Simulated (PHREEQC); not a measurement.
PHREEQC input (ion-association model, phreeqc.dat):

```
SOLUTION 1
  temp 25
  units mmol/kgw
  pH 7 charge
  F 5.9
  Cl 2.2
  K 2.2
END
```

Output (species under 1e-08 mol/kgw left out):

```
Initial solution 1.

-----------------------------Solution composition------------------------------

	Elements           Molality       Moles

	Cl                2.200e-03   2.200e-03
	F                 5.900e-03   5.900e-03
	K                 2.200e-03   2.200e-03

----------------------------Description of solution----------------------------

                                       pH  =   2.777      Charge balance
                                       pe  =   4.000
    Specific Conductance (µS/cm,  25°C)  = 999
                        Density (g/cm³)  =   0.99722
                               Volume (L)  =   1.00307
                        Activity of water  =   1.000
                 Ionic strength (mol/kgw)  =   3.979e-03
                       Mass of water (kg)  =   1.000e+00
                 Total alkalinity (eq/kg)  =  -5.900e-03
                       Temperature (°C)  =  25.00
                  Electrical balance (eq)  =  -2.055e-15
 Percent error, 100*(Cat-|An|)/(Cat+|An|)  =  -0.00
                               Iterations  =   7
                                  Total H  = 1.110183e+02
                                  Total O  = 5.550622e+01

----------------------------Distribution of species----------------------------

                                               Log       Log       Log    mole V
   Species          Molality    Activity  Molality  Activity     Gamma  cm³/mol

   H+              1.779e-03   1.671e-03    -2.750    -2.777    -0.027      0.00
   H2O             5.551e+01   9.998e-01     1.744    -0.000     0.000     18.07
Cl            2.200e-03
   Cl-             2.200e-03   2.054e-03    -2.658    -2.687    -0.030     18.10
F             5.900e-03
   HF              4.093e-03   4.097e-03    -2.388    -2.388     0.000     12.50
   F-              1.751e-03   1.635e-03    -2.757    -2.787    -0.030     -1.29
   HF2-            2.751e-05   2.570e-05    -4.560    -4.590    -0.030     22.09
K             2.200e-03
   K+              2.200e-03   2.053e-03    -2.658    -2.688    -0.030      9.04

------------------------------Saturation indices-------------------------------

  Phase               SI** log IAP   log K(298 K,   1 atm)

  H2(g)           -13.60    -16.70   -3.10  H2
  H2O(g)           -1.50     -0.00    1.50  H2O
  O2(g)           -56.08    -58.97   -2.89  O2
  Sylvite          -6.27     -5.37    0.90  KCl

**For a gas, SI = log10(fugacity). Fugacity = pressure * phi / 1 atm.
  For ideal gases, phi = 1.
```

This is a speciation only: nothing precipitates in the calculation. Rows of some solids may be left out of the saturation table. The pe isn't typed and stays at its default of 4, so the indices of metals, sulfur and redox gases mean little.
